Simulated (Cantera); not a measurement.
Adiabatic ignition

An adiabatic, constant-volume homogeneous reactor starts with CH4 : O2 : N2 = 1 : 1.43 : 5.37 (molar parts), equivalence ratio 1.4, at 1125 K and 5.00 bar.

Detailed kinetics in Cantera: GRI-Mech 3.0 (53 species, 325 reactions).

```json
[
 {"t (s)": "6.00e-6", "T (K)": "1125", "P (bar)": "5.00", "x CH4": "0.128", "x O2": "0.183", "x H2O2": "4.22e-11", "x C2H2": "<1e-12", "x CH2CO": "<1e-12"},
 {"t (s)": "1.28e-5", "T (K)": "1125", "P (bar)": "5.00", "x CH4": "0.128", "x O2": "0.183", "x H2O2": "1.88e-10", "x C2H2": "<1e-12", "x CH2CO": "<1e-12"},
 {"t (s)": "2.72e-5", "T (K)": "1125", "P (bar)": "5.00", "x CH4": "0.128", "x O2": "0.183", "x H2O2": "8.24e-10", "x C2H2": "<1e-12", "x CH2CO": "<1e-12"},
 {"t (s)": "5.79e-5", "T (K)": "1125", "P (bar)": "5.00", "x CH4": "0.128", "x O2": "0.183", "x H2O2": "3.45e-9", "x C2H2": "<1e-12", "x CH2CO": "<1e-12"},
 {"t (s)": "0.000123", "T (K)": "1125", "P (bar)": "5.00", "x CH4": "0.128", "x O2": "0.183", "x H2O2": "1.34e-8", "x C2H2": "<1e-12", "x CH2CO": "<1e-12"},
 {"t (s)": "0.000262", "T (K)": "1125", "P (bar)": "5.00", "x CH4": "0.128", "x O2": "0.183", "x H2O2": "4.41e-8", "x C2H2": "<1e-12", "x CH2CO": "<1e-12"},
 {"t (s)": "0.000558", "T (K)": "1125", "P (bar)": "5.00", "x CH4": "0.128", "x O2": "0.183", "x H2O2": "1.06e-7", "x C2H2": "<1e-12", "x CH2CO": "<1e-12"},
 {"t (s)": "0.00119", "T (K)": "1125", "P (bar)": "5.00", "x CH4": "0.128", "x O2": "0.183", "x H2O2": "1.52e-7", "x C2H2": "<1e-12", "x CH2CO": "1.65e-12"},
 {"t (s)": "0.00253", "T (K)": "1125", "P (bar)": "5.00", "x CH4": "0.128", "x O2": "0.183", "x H2O2": "1.96e-7", "x C2H2": "2.26e-12", "x CH2CO": "2.83e-11"},
 {"t (s)": "0.00538", "T (K)": "1126", "P (bar)": "5.00", "x CH4": "0.128", "x O2": "0.183", "x H2O2": "3.22e-7", "x C2H2": "2.38e-11", "x CH2CO": "3.03e-10"},
 {"t (s)": "0.0114", "T (K)": "1127", "P (bar)": "5.01", "x CH4": "0.128", "x O2": "0.183", "x H2O2": "7.50e-7", "x C2H2": "3.38e-10", "x CH2CO": "4.42e-9"},
 {"t (s)": "0.0244", "T (K)": "1141", "P (bar)": "5.07", "x CH4": "0.126", "x O2": "0.182", "x H2O2": "4.83e-6", "x C2H2": "2.24e-8", "x CH2CO": "3.18e-7"},
 {"t (s)": "0.0519", "T (K)": "2895", "P (bar)": "13.9", "x CH4": "1.29e-11", "x O2": "0.000672", "x H2O2": "2.47e-7", "x C2H2": "<1e-12", "x CH2CO": "<1e-12"},
 {"t (s)": "0.110", "T (K)": "2895", "P (bar)": "13.9", "x CH4": "1.29e-11", "x O2": "0.000672", "x H2O2": "2.47e-7", "x C2H2": "<1e-12", "x CH2CO": "<1e-12"},
 {"t (s)": "0.235", "T (K)": "2895", "P (bar)": "13.9", "x CH4": "1.29e-11", "x O2": "0.000672", "x H2O2": "2.47e-7", "x C2H2": "<1e-12", "x CH2CO": "<1e-12"},
 {"t (s)": "0.500", "T (K)": "2895", "P (bar)": "13.9", "x CH4": "1.29e-11", "x O2": "0.000672", "x H2O2": "2.47e-7", "x C2H2": "<1e-12", "x CH2CO": "<1e-12"}
]
```
x: mole fraction; the columns are a selection and need not sum to one.

```json
{
 "time_of_steepest_temperature_rise": "31.2 ms",
 "temperature at 0.500 s": "2895 K",
 "equilibrium_temperature": "2895 K",
 "x(CH4) at 0.500 s": "1.29e-11 (gas-phase equilibrium 1.48e-11)",
 "x(O2) at 0.500 s": "0.000672 (gas-phase equilibrium 0.000672)",
 "x(H2O2) at 0.500 s": "2.47e-7 (gas-phase equilibrium 2.47e-7)"
}
```
